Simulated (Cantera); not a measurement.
A Cantera script and what it prints.

```python
import numpy as np
import cantera as ct

gas_names = """
    Br Br2 N N2 Si SiBr SiBr2 SiBr3 SiBr4 SiN Si2 Si2N Si3
""".split()
cond_names = """
    Br2(cr) Br2(L) Si(cr) Si(L) Si3N4(a)
""".split()


# ... load() reads the species with a 1 bar reference pressure and builds the phases ...
atoms = {
    'Si': {'Si': 1},
    'Br2': {'Br': 2},
    'N2': {'N': 2},
}
top_T = {'Si3N4(a)': 2400}  # K; cautious upper limits of use, not melting points


# ... equilibrate(T, P, feed) seeds the gas with the atoms and calls Mixture.equilibrate('TP', solver="vcs", rtol=1e-11, max_steps=5000) ...
results = []
feed = {'Si': 1, 'Br2': 5.5, 'N2': 2.6}  # mol
P = 450  # Pa
for T in [1473, 1498, 1523, 1548, 1573, 1598, 1623, 1648, 1673, 1698, 1723, 1748, 1773]:
    mix = equilibrate(T, P, feed)
    results.append((T, P, feed, dict(zip(mix.species_names, mix.species_moles))))

top = {s: max(r[3][s] / sum(r[3][g] for g in gas_names) for r in results) for s in gas_names}
cols = sorted((s for s in top if top[s] > 0.001), key=lambda s: -top[s])[:9]
seen = [c for c in cond_names if any(r[3].get(c, 0) > 1e-12 for r in results)]
print("log10 of partial pressures in bar; condensed amounts in mol")
print(f"{'T/K':>10s}" + "".join(f"{s[:9]:>10s}" for s in cols + seen))
for T, P, feed, n in results:
    ng = sum(n[g] for g in gas_names)
    print(f"{T:10.4g}" + "".join(f"{np.log10(max(n[s] / ng * P / 1e5, 1e-99)):10.3f}" for s in cols)
          + "".join(f"{n.get(c, 0):10.4g}" for c in seen))
```

Output:

```
log10 of partial pressures in bar; condensed amounts in mol
       T/K        Br        N2     SiBr4     SiBr2       Br2     SiBr3
      1473    -2.549    -2.950    -3.393    -4.911    -3.922    -4.811
      1498    -2.542    -2.955    -3.420    -4.608    -4.026    -4.654
      1523    -2.536    -2.962    -3.464    -4.333    -4.127    -4.520
      1548    -2.529    -2.971    -3.533    -4.095    -4.224    -4.418
      1573    -2.522    -2.982    -3.636    -3.900    -4.317    -4.355
      1598    -2.515    -2.993    -3.776    -3.753    -4.407    -4.334
      1623    -2.509    -3.004    -3.951    -3.648    -4.496    -4.354
      1648    -2.505    -3.013    -4.155    -3.578    -4.584    -4.405
      1673    -2.501    -3.019    -4.378    -3.533    -4.672    -4.479
      1698    -2.499    -3.023    -4.611    -3.505    -4.760    -4.566
      1723    -2.497    -3.026    -4.848    -3.487    -4.846    -4.661
      1748    -2.496    -3.028    -5.085    -3.475    -4.931    -4.760
      1773    -2.495    -3.029    -5.320    -3.467    -5.014    -4.861
```

Cantera equilibrium calculation (NASA polynomials, part measured and part estimated; ideal gas, pure solids and liquids). The tables' values for SiBr3, SiBr are old estimates; treat these amounts as uncertain.
